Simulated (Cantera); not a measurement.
Feed: 1 mol TiCl4, 0.76 mol NH3, 96 mol H2, held at 1852 °C and 75.0 Torr.

These are equilibrium values from Cantera (NASA tables, ideal gas, pure condensed phases), not measurements of a reactor. Candidate condensed phases: NH4Cl, Ti, TiCl2, TiCl3, TiCl4, TiN; 17 gas species. The tables' values for TiCl2 are old estimates; treat these amounts as uncertain. TiN: taken at fixed stoichiometry. The numbers say what is thermodynamically allowed, not how fast it happens.

Base state: H2 0.951, HCl 0.0336, H 0.0112, TiCl2 0.00239, TiCl 0.000403, N2 0.000388, TiCl3 0.000360, Cl 0.000290 (mole fractions); condensed: TiN(s).

Q: What changes in the equilibrium state with this change: temperature from 1852 °C to 1625 °C?

A: 
```csv
species,before,after
H2,0.951,0.961
HCl,0.0336,0.0344
H,0.0112,0.00243
TiCl2,0.00239,0.00152
Ti,3.30e-5,6.19e-7
N2,0.000388,2.62e-5
"TiN(s), mol",0.683,0.755
```
